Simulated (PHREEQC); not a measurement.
Part of a PHREEQC output (ion-association model, wateq4f.dat) (species under 1e-09 mol/kgw left out):

```
Initial solution 1.

-----------------------------Solution composition------------------------------

	Elements           Molality       Moles

	B                 7.300e-05   7.300e-05
	Cl                2.600e-03   2.600e-03
	F                 2.920e-04   2.920e-04
	Pb                1.300e-03   1.300e-03

----------------------------Description of solution----------------------------

                                       pH  =   3.673      Charge balance
                                       pe  =   4.000
                        Activity of water  =   1.000
                 Ionic strength (mol/kgw)  =   3.934e-03
                       Mass of water (kg)  =   1.000e+00
                 Total alkalinity (eq/kg)  =  -2.920e-04
                       Temperature (°C)  =  25.00
                  Electrical balance (eq)  =   1.219e-14
 Percent error, 100*(Cat-|An|)/(Cat+|An|)  =   0.00
                               Iterations  =   7
                                  Total H  = 1.110129e+02
                                  Total O  = 5.550644e+01

----------------------------Distribution of species----------------------------

                                               Log       Log       Log    mole V
   Species          Molality    Activity  Molality  Activity     Gamma  cm³/mol

   H+              2.260e-04   2.124e-04    -3.646    -3.673    -0.027      0.00
   H2O             5.551e+01   9.999e-01     1.744    -0.000     0.000     18.07
B             7.300e-05
   H3BO3           7.296e-05   7.303e-05    -4.137    -4.137     0.000     (0)
   BF2(OH)2-       3.052e-08   2.846e-08    -7.515    -7.546    -0.030     (0)
   BF(OH)3-        6.467e-09   6.030e-09    -8.189    -8.220    -0.030     (0)
   BF3OH-          1.474e-09   1.374e-09    -8.831    -8.862    -0.030     (0)
Cl            2.600e-03
   Cl-             2.508e-03   2.342e-03    -2.601    -2.630    -0.030     (0)
   PbCl+           9.157e-05   8.556e-05    -4.038    -4.068    -0.030     (0)
   PbCl2           3.172e-07   3.175e-07    -6.499    -6.498     0.000     (0)
F             2.920e-04
   F-              2.221e-04   2.074e-04    -3.653    -3.683    -0.030     (0)
   HF              6.599e-05   6.605e-05    -4.180    -4.180     0.000     (0)
   PbF+            3.623e-06   3.385e-06    -5.441    -5.470    -0.030     (0)
   HF2-            5.630e-08   5.256e-08    -7.249    -7.279    -0.030     (0)
   BF2(OH)2-       3.052e-08   2.846e-08    -7.515    -7.546    -0.030     (0)
   PbF2            1.432e-08   1.433e-08    -7.844    -7.844     0.000     (0)
   H2F2            1.136e-08   1.137e-08    -7.945    -7.944     0.000     (0)
   BF(OH)3-        6.467e-09   6.030e-09    -8.189    -8.220    -0.030     (0)
   BF3OH-          1.474e-09   1.374e-09    -8.831    -8.862    -0.030     (0)
Pb            1.300e-03
   Pb+2            1.204e-03   9.178e-04    -2.919    -3.037    -0.118     (0)
   PbCl+           9.157e-05   8.556e-05    -4.038    -4.068    -0.030     (0)
   PbF+            3.623e-06   3.385e-06    -5.441    -5.470    -0.030     (0)
   PbCl2           3.172e-07   3.175e-07    -6.499    -6.498     0.000     (0)
   PbOH+           9.018e-08   8.426e-08    -7.045    -7.074    -0.030     (0)
   PbF2            1.432e-08   1.433e-08    -7.844    -7.844     0.000     (0)
   Pb2OH+3         3.191e-09   1.731e-09    -8.496    -8.762    -0.266     (0)

------------------------------Saturation indices-------------------------------

  Phase               SI** log IAP   log K(298 K,   1 atm)

  Cotunnite        -3.53     -8.30   -4.77  PbCl2
  H2(g)           -15.35    -18.50   -3.15  H2
  H2O(g)           -1.51     -0.00    1.51  H2O
  Litharge         -8.41      4.31   12.72  PbO
  Massicot         -8.60      4.31   12.91  PbO
  Matlockite        0.08     -9.35   -9.43  PbClF
  Minium          -45.42     28.27   73.69  Pb3O4
  O2(g)           -52.50    -55.39   -2.89  O2
  Pb(BO2)2        -11.57     -3.96    7.61  Pb(BO2)2
  Pb(OH)2          -3.84      4.31    8.15  Pb(OH)2
  Pb2O(OH)2       -17.58      8.62   26.20  PbO:Pb(OH)2
  Pb2O3           -37.08     23.96   61.04  Pb2O3
  PbF2             -2.96    -10.40   -7.44  PbF2
  PbMetal         -15.31    -11.04    4.27  Pb
  PbO:0.3H2O       -8.67      4.31   12.98  PbO:0.33H2O
  Plattnerite     -29.65     19.65   49.30  PbO2

**For a gas, SI = log10(fugacity). Fugacity = pressure * phi / 1 atm.
  For ideal gases, phi = 1.
```

**Question.** What share of the Cl does its main species hold, and what mean charge does dissolved Cl carry?

**Answer.** Cl- holds 96 % of the Cl; over all its species the charge per Cl is -0.93.

This is a speciation only: nothing precipitates in the calculation. Saturation is exceeded, for instance for Matlockite; the values hold only as long as no solid forms. Real BF4- forms and hydrolyses slowly; the run takes it at equilibrium. Rows of some solids may be left out of the saturation table. The pe isn't typed and stays at its default of 4, so the indices of metals, sulfur and redox gases mean little.
